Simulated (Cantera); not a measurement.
## Equilibrium for fluorocarbon and chlorocarbon gases: c-C4F8 + H2

Feed: 1 mol c-C4F8, 0.075 mol H2, at 370 Pa.

Method: chemical equilibrium by Gibbs-energy minimisation in Cantera with the NASA 1993 tables (ideal gas, pure condensed phases). Candidate condensed phases: C, C6H6, C7H8, C8H18; 95 gas species. The feed counts by its element totals alone. Gases not in the tables: C2F6 and larger saturated fluorocarbons. Kinetics and transport are ignored.

```
T (K)   x CF4       x F     x CF2    x HF     x CF3      x CF    x C2F2  n C(graphite)
-----  ------  --------  --------  ------  --------  --------  --------  -------------
1348    0.929   7.38e-6   5.39e-5  0.0710   1.54e-5  2.64e-10    <1e-12           2.04
1448    0.929   5.19e-5  0.000303  0.0710   6.26e-5   5.26e-9  2.01e-11           2.04
1548    0.927  0.000283   0.00135  0.0709  0.000211   7.10e-8  2.76e-10           2.04
1648    0.922   0.00126   0.00502  0.0707  0.000611   6.95e-7   2.75e-9           2.03
1748    0.908   0.00471    0.0159  0.0702   0.00155   5.21e-6   2.08e-8           2.02
1848    0.869    0.0152    0.0436  0.0686   0.00348   3.11e-5   1.25e-7           2.00
1948    0.781    0.0426     0.104  0.0649   0.00682  0.000152   6.01e-7           1.94
2048    0.614     0.104     0.212  0.0577    0.0112  0.000610   2.31e-6           1.82
2148    0.370     0.219     0.348  0.0466    0.0142   0.00200   6.75e-6           1.64
2248    0.142     0.379     0.426  0.0352    0.0121   0.00519   1.40e-5           1.50
2348   0.0327     0.541     0.381  0.0280   0.00667    0.0107   2.02e-5           1.69
```
x: gas mole fraction; n: condensed amount in mol.

From 1348 K to 2348 K the condensed part is C(graphite). The main C-bearing gas is CF4 at 1348 K and CF2 at 2348 K.
